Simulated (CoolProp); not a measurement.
Acetone at 293.15 K and 0.0126 MPa is compressed adiabatically to 0.0796 MPa with isentropic efficiency 0.6. Each further row changes one setting.

Values from CoolProp's reference Helmholtz-energy equation of state, Lemmon 2006. It is a short technical equation, of lower accuracy than the large ones.

| case | work (kJ/kg) | final temperature (K) | final density (kg/m³) |
|---|---|---|---|
| as stated | 140 | 393.3 | 1.44 |
| efficiency 1 | 84.2 | 357.5 | 1.60 |
| efficiency 0.65 | 130 | 386.5 | 1.47 |
